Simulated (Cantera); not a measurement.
Input (Python, Cantera) and output of one run.

```python
import numpy as np
import cantera as ct

gas_names = """
    Li H2 N LiCL
""".split()
cond_names = """
    NH4CL(a) NH4CL(b)
""".split()


def load(file, names, dense=False):
    # The tables refer to 1 bar. Condensed volumes are neglected.
    table = {s.name: s for s in ct.Species.list_from_file(file)}
    out = []
    for n in names:
        d = dict(table[n].input_data)
        d["thermo"] = dict(d["thermo"], **{"reference-pressure": 1e5})
        if dense:
            d["equation-of-state"] = {"model": "constant-volume", "density": "1e6 g/cm^3"}
        out.append(ct.Species.from_dict(d))
    return out


species = {s.name: s for s in load("nasa_gas.yaml", gas_names) + load("nasa_condensed.yaml", cond_names)}
# Each term lists the table entries of one substance; the one whose range holds T is used.
reactions = {
    'Li(g) + NH4Cl = 2 H2(g) + N(g) + LiCl(g)':
        [(-1, ['Li']), (-1, ['NH4CL(a)', 'NH4CL(b)']), (2, ['H2']), (1, ['N']), (1, ['LiCL'])],
}


def pick(names, T):
    return next(species[n] for n in names if species[n].thermo.min_temp <= T <= species[n].thermo.max_temp)


results = []
for label, terms in reactions.items():
    print(label)
    print("     T/K   dH/kJ  dS/(J/K)   dG/kJ   log10 K")
    for T in [400, 475, 550, 625, 700, 775]:
        used = [(nu, pick(names, T)) for nu, names in terms]
        dH = sum(nu * s.thermo.h(T) for nu, s in used) / 1e6
        dS = sum(nu * s.thermo.s(T) for nu, s in used) / 1e3
        dG = dH - T * dS / 1e3
        logK = -dG * 1e6 / (ct.gas_constant * T * np.log(10))
        results.append((label, T, dH, dS, dG, logK, [s.name for _, s in used]))
        print(f"{T:8g} {dH:8.1f} {dS:8.1f} {dG:8.1f} {logK:8.2f}")
```

Result:

```
Li(g) + NH4Cl = 2 H2(g) + N(g) + LiCl(g)
     T/K   dH/kJ  dS/(J/K)   dG/kJ   log10 K
     400    432.0    393.2    274.7   -35.87
     475    427.3    382.9    245.4   -26.99
     550    427.5    383.3    216.7   -20.58
     625    427.1    382.6    188.0   -15.71
     700    426.1    381.1    159.3   -11.89
     775    424.5    379.0    130.8    -8.82
```

Source: NASA polynomial tables (part measured, part estimated), evaluated in Cantera. Condensed species are held in their standard states even where they would react or evaporate.
